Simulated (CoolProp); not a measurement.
Vapour-liquid equilibrium of R125 (1) + CF3OCH3 (HFE-143m) (2) at 287.2 K; x and y are mole fractions of (1).

Computed with CoolProp (multi-fluid Helmholtz-energy mixture model, Lemmon 2005 and Akasaka 2012; pair parameters Bell 2016).

```
x      bubble pressure (bar)  y at the bubble point  dew pressure at overall composition x (bar)  liquid density (mol/L)
-----  ---------------------  ---------------------  -------------------------------------------  ----------------------
0.05                   4.370                  0.098                                          [?]                   11.24
0.125                  4.769                  0.229                                        4.446                   11.20
0.2                    5.182                    [?]                                        4.674                   11.15
0.275                  5.609                  0.444                                        4.926                     [?]
0.35                   6.047                  0.532                                        5.207                   11.04
0.425                  6.496                  0.610                                        5.524                   10.99
0.5                    6.954                  0.679                                        5.881                   10.93
0.575                  7.420                  0.740                                        6.289                     [?]
0.65                   7.894                  0.796                                        6.757                   10.80
0.725                  8.375                  0.847                                        7.298                   10.72
0.8                      [?]                    [?]                                        7.930                     [?]
0.875                  9.362                    [?]                                        8.671                   10.57
0.95                   9.869                  0.975                                        9.546                   10.48
```

Problem. Complete the blanks.

Solution. 
- 0.05, dew pressure at overall composition x (bar): 4.241
- 0.2, y at the bubble point: 0.344
- 0.275, liquid density (mol/L): 11.10
- 0.575, liquid density (mol/L): 10.86
- 0.8, bubble pressure (bar): 8.864
- 0.8, y at the bubble point: 0.893
- 0.8, liquid density (mol/L): 10.65
- 0.875, y at the bubble point: 0.935

No azeotrope shows between x = 0.05 and 0.95.

The pair parameters rest on a limited set of measurements; away from them the model extrapolates.
